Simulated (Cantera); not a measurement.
Charge: 1 mol Fe, 6.7 mol NH3, 93 mol CO, equilibrated at 0.113 Torr.

These are equilibrium values from Cantera (NASA tables, ideal gas, pure condensed phases), not measurements of a reactor. Candidate condensed phases: C, C6H6, C7H8, C8H18, Fe, Fe(CO)5, FeO, Fe(OH)2, Fe(OH)3, Fe2O3, Fe3O4, H2O; 140 gas species. Condensed phases not in the tables: cementite and carbon dissolved in iron. Equilibrium is a limit: real reactors are often held back by kinetics, nucleation or transport.

x: gas mole fraction; n: condensed amount in mol.

```
T (K)   x CO     x CO2    x H2    x N2       x H      x Fe       x H2O  n C(graphite)  n Fe(α)  n Fe(γ)
-----  -----  --------  ------  ------  --------  --------  ----------  -------------  -------  -------
700    0.616     0.229   0.112  0.0388    <1e-12    <1e-12  (withheld)           20.1     1.00        0
800    0.862    0.0110  0.0952  0.0318  7.30e-11    <1e-12  (withheld)           1.19     1.00        0
900    0.873  0.000639  0.0945  0.0315   2.93e-9    <1e-12  (withheld)         0.0711     1.00        0
1000   0.874   6.50e-5  0.0945  0.0315   5.69e-8  9.92e-11  (withheld)              0     1.00        0
1100   0.874   1.01e-5  0.0945  0.0315   6.49e-7   8.41e-9  (withheld)              0    1.000        0
1200   0.874   2.79e-6  0.0945  0.0315   4.95e-6   3.31e-7  (withheld)              0        0    1.000
1300   0.874   2.38e-6  0.0944  0.0315   2.78e-5   7.28e-6     4.54e-7              0        0    0.999
1400   0.874   2.09e-6  0.0944  0.0315  0.000122  0.000102     4.90e-7              0        0    0.989
1500   0.873   1.86e-6  0.0941  0.0314  0.000441  0.001000     5.20e-7              0        0    0.893
1600   0.867   1.67e-6  0.0930  0.0312   0.00135   0.00731     5.40e-7              0        0    0.216
1700   0.864   1.53e-6  0.0916  0.0311   0.00364   0.00929     5.54e-7              0        0        0
1800   0.862   1.41e-6  0.0888  0.0311   0.00871   0.00927     5.56e-7              0        0        0
1900   0.858   1.31e-6  0.0833  0.0309    0.0187   0.00922     5.35e-7              0        0        0
2000   0.850   1.21e-6  0.0738  0.0306    0.0361   0.00914  (withheld)              0        0        0
```

Complete the blanks.


- 700, x H2O: 0.00443
- 800, x H2O: 0.000288
- 900, x H2O: 3.00e-5
- 1000, x H2O: 4.89e-6
- 1100, x H2O: 1.11e-6
- 1200, x H2O: 4.14e-7
- 2000, x H2O: 4.81e-7
